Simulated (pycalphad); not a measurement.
Effect of Si content in Ti-Si

CALPHAD calculation (pycalphad, COST 507 light-alloy database (1999)), 1 atm. The database dates from 1999; later assessments differ in places, in temperatures and in the compounds included. Phase fractions are per mole of atoms. Diffusion is slow at the low end, where real alloys seldom reach equilibrium.

| alloy | liquidus (°C) | first solid | solidus (°C) | phases at 377 °C |
|---|---|---|---|---|
| Ti-4.491Si (wt.%) | 1527 | BCC_A2 | 1340 | HCP_A3 0.71, SITI3 0.29 |
| Ti-9.283Si (wt.%) | 1422 | SI3TI5 | 1340 | SITI3 0.59, HCP_A3 0.41 |
| Ti-14.4Si (wt.%) | 1761 | SI3TI5 | 1340 | SITI3 0.89, HCP_A3 0.11 |
| Ti-19.86Si (wt.%) | 2016 | SI3TI5 | 1340 | SITI3 0.62, SI3TI5 0.38 |

Database names, with the compositions (at.%) that they take in these runs: SI3TI5: Ti 63 Si 36; SITI3: Ti 75 Si 25. BCC_A2 is bcc; HCP_A3 is hcp.
